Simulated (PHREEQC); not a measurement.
Model water analysis in mmol/kgw, 25 °C, pH 7.55, pe 10.2:

```
constituent           mmol/kgw
--------------------  --------
Na                        80.6
K                         17.6
Ca                        10.7
Mg                        25.4
Cl                         130
S(6)                      15.6
Alkalinity (meq/kgw)     0.254
F                        0.157
Li                      0.0179
Ba                        0.02
Cu(2)                   0.0566
Sr                      0.0446
```

Valence states are taken as typed.

Computed with PHREEQC (ion-association model, wateq4f.dat).

No solid was allowed to form.

Question: Order these Cu species by the share of Cu that they hold, largest first: CuSO4, CuCO3, Cu2(OH)2+2, Cu+2, Cu(OH)2.

Answer: Cu(OH)2 (81 %), Cu+2 (9.8 %), CuCO3 (2.7 %), Cu2(OH)2+2 (2.1 %), CuSO4 (1.6 %)

The pH is 7.55 and the ionic strength 0.192 mol/kgw. Saturation is exceeded, for instance for Barite, Atacamite; the values hold only as long as no solid forms. Species that the database lacks are ignored. The database's constant for dissolved Cu(OH)2 is higher than later reviews accept.
